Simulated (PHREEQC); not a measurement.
0.2 mol of Matlockite (PbClF) is brought to equilibrium with 1 kg of water holding 0.02 mol LiCl, with rising amounts of Na2S, at 20 °C. No oxygen is let in. The system is closed to CO2. Only these solids could form: Matlockite, PbF2, Litharge, Cotunnite, Laurionite, Galena, Halite.

Model: ion-association model, wateq4f.dat, run in PHREEQC.

| Na2S added (mol) | pH | dissolved Pb (mol/kgw) | Galena (mol) | Pb+2 (mol/kgw) |
|---|---|---|---|---|
| 0 | 5.92 | 0.000221 | 0 | 0.000155 |
| 0.00125 | 6.45 | 3.83e-5 | 0.00125 | (withheld) |
| 0.0025 | (withheld) | 1.99e-5 | 0.00250 | 1.30e-5 |
| 0.00375 | 6.85 | 1.35e-5 | 0.00375 | 8.56e-6 |
| 0.005 | 6.96 | 1.03e-5 | 0.00500 | 6.32e-6 |
| 0.00625 | 7.05 | 8.37e-6 | 0.00625 | (withheld) |
| 0.0075 | 7.12 | 7.06e-6 | 0.00750 | 4.08e-6 |
| 0.00875 | 7.19 | 6.13e-6 | 0.00875 | (withheld) |
| 0.01 | 7.24 | 5.42e-6 | 0.0100 | 2.97e-6 |
| 0.0113 | (withheld) | 4.85e-6 | 0.0113 | 2.59e-6 |
| 0.0125 | 7.33 | 4.42e-6 | 0.0125 | 2.31e-6 |
| 0.0137 | 7.37 | 4.07e-6 | 0.0137 | 2.08e-6 |
| 0.015 | 7.40 | 3.76e-6 | 0.0150 | 1.88e-6 |

**Question.** Complete the blanks.

**Answer.** 
- 0.00125, Pb+2 (mol/kgw): 2.59e-5
- 0.0025, pH: 6.69
- 0.00625, Pb+2 (mol/kgw): 4.98e-6
- 0.00875, Pb+2 (mol/kgw): 3.45e-6
- 0.0113, pH: 7.29

Species that the database lacks are ignored. The polysulfide entries of wateq4f.dat were taken out for this run.
